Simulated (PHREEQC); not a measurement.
Part of a PHREEQC output (ion-association model, wateq4f.dat) (species under 1e-09 mol/kgw left out):

```
Initial solution 1.

-----------------------------Solution composition------------------------------

	Elements           Molality       Moles

	Br                7.600e-02   7.600e-02
	Cl                3.600e-04   3.600e-04
	K                 7.600e-02   7.600e-02
	N(5)              1.520e-01   1.520e-01
	Pb                1.800e-04   1.800e-04
	Zn                7.600e-02   7.600e-02

----------------------------Description of solution----------------------------

                                       pH  =   5.372      Charge balance
                                       pe  =   4.000
                        Activity of water  =   0.994
                 Ionic strength (mol/kgw)  =   3.034e-01
                       Mass of water (kg)  =   1.000e+00
                 Total alkalinity (eq/kg)  =   5.994e-17
                       Temperature (°C)  =  20.00
                  Electrical balance (eq)  =  -1.097e-16
 Percent error, 100*(Cat-|An|)/(Cat+|An|)  =  -0.00
                               Iterations  =   7
                                  Total H  = 1.110124e+02
                                  Total O  = 5.596222e+01

----------------------------Distribution of species----------------------------

                                               Log       Log       Log    mole V
   Species          Molality    Activity  Molality  Activity     Gamma  cm³/mol

   H+              5.418e-06   4.243e-06    -5.266    -5.372    -0.106      0.00
   OH-             2.355e-09   1.590e-09    -8.628    -8.799    -0.171     (0)
   H2O             5.551e+01   9.935e-01     1.744    -0.003     0.000     18.05
Br            7.600e-02
   Br-             7.547e-02   5.548e-02    -1.122    -1.256    -0.134     (0)
   ZnBr+           4.375e-04   3.216e-04    -3.359    -3.493    -0.134     (0)
   PbBr+           7.648e-05   5.623e-05    -4.116    -4.250    -0.134     (0)
   ZnBr2           6.625e-06   7.105e-06    -5.179    -5.148     0.030     (0)
   PbBr2           1.478e-06   1.585e-06    -5.830    -5.800     0.030     (0)
Cl            3.600e-04
   Cl-             3.436e-04   2.344e-04    -3.464    -3.630    -0.166     (0)
   ZnCl+           1.612e-05   1.111e-05    -4.793    -4.954    -0.162     (0)
   PbCl+           2.092e-07   1.538e-07    -6.679    -6.813    -0.134     (0)
   ZnOHCl          3.735e-08   4.005e-08    -7.428    -7.397     0.030     (0)
   ZnCl2           2.491e-09   2.672e-09    -8.604    -8.573     0.030     (0)
K             7.600e-02
   K+              7.600e-02   5.184e-02    -1.119    -1.285    -0.166     (0)
N(5)          1.520e-01
   NO3-            1.520e-01   1.002e-01    -0.818    -0.999    -0.181     (0)
   PbNO3+          3.771e-05   2.772e-05    -4.424    -4.557    -0.134     (0)
Pb            1.800e-04
   PbBr+           7.648e-05   5.623e-05    -4.116    -4.250    -0.134     (0)
   Pb+2            6.400e-05   1.870e-05    -4.194    -4.728    -0.534     (0)
   PbNO3+          3.771e-05   2.772e-05    -4.424    -4.557    -0.134     (0)
   PbBr2           1.478e-06   1.585e-06    -5.830    -5.800     0.030     (0)
   PbCl+           2.092e-07   1.538e-07    -6.679    -6.813    -0.134     (0)
   PbOH+           1.161e-07   8.537e-08    -6.935    -7.069    -0.134     (0)
Zn            7.600e-02
   Zn+2            7.553e-02   2.204e-02    -1.122    -1.657    -0.535     (0)
   ZnBr+           4.375e-04   3.216e-04    -3.359    -3.493    -0.134     (0)
   ZnCl+           1.612e-05   1.111e-05    -4.793    -4.954    -0.162     (0)
   ZnBr2           6.625e-06   7.105e-06    -5.179    -5.148     0.030     (0)
   ZnOH+           5.233e-06   3.847e-06    -5.281    -5.415    -0.134     (0)
   ZnOHCl          3.735e-08   4.005e-08    -7.428    -7.397     0.030     (0)
   Zn(OH)2         1.419e-08   1.521e-08    -7.848    -7.818     0.030     (0)
   ZnCl2           2.491e-09   2.672e-09    -8.604    -8.573     0.030     (0)

------------------------------Saturation indices-------------------------------

  Phase               SI** log IAP   log K(293 K,   1 atm)

  Cotunnite        -7.15    -11.99   -4.84  PbCl2
  H2(g)           -18.74    -21.87   -3.13  H2
  H2O(g)           -1.64     -0.00    1.64  H2O
  Litharge         -6.91      6.01   12.92  PbO
  Massicot         -7.11      6.01   13.12  PbO
  Minium          -38.19     36.78   74.97  Pb3O4
  O2(g)           -47.43    -50.28   -2.85  O2
  Pb(OH)2          -2.31      6.01    8.32  Pb(OH)2
  Pb2O(OH)2       -14.18     12.02   26.20  PbO:Pb(OH)2
  Pb2O3           -30.27     30.77   61.04  Pb2O3
  PbMetal         -16.99    -12.73    4.26  Pb
  PbO:0.3H2O       -6.97      6.01   12.98  PbO:0.33H2O
  Plattnerite     -25.43     24.76   50.18  PbO2
  Zincite(c)       -2.33      9.08   11.41  ZnO
  Zn(NO3)2:6H2O    -7.04     -3.67    3.37  Zn(NO3)2:6H2O
  Zn(OH)2-a        -3.37      9.08   12.45  Zn(OH)2
  Zn(OH)2-b        -2.67      9.08   11.75  Zn(OH)2
  Zn(OH)2-c        -3.12      9.08   12.20  Zn(OH)2
  Zn(OH)2-e        -2.42      9.08   11.50  Zn(OH)2
  Zn(OH)2-g        -2.63      9.08   11.71  Zn(OH)2
  Zn2(OH)3Cl       -6.04      9.16   15.20  Zn2(OH)3Cl
  Zn5(OH)8Cl2     -11.09     27.41   38.50  Zn5(OH)8Cl2
  ZnBr2:2H2O       -9.48     -4.17    5.30  ZnBr2:2H2O
  ZnCl2           -16.17     -8.92    7.25  ZnCl2
  ZnMetal         -35.87     -9.66   26.22  Zn
  ZnO(a)           -2.23      9.08   11.31  ZnO

**For a gas, SI = log10(fugacity). Fugacity = pressure * phi / 1 atm.
  For ideal gases, phi = 1.
```

Problem. What share of the Pb does its main species hold, and what mean charge does dissolved Pb carry?

Solution. PbBr+ holds 42 % of the Pb; over all its species the charge per Pb is 1.35.

This is a speciation only: nothing precipitates in the calculation. Species that the database lacks are ignored. Rows of some solids may be left out of the saturation table. The pe isn't typed and stays at its default of 4, so the indices of metals, sulfur and redox gases mean little.
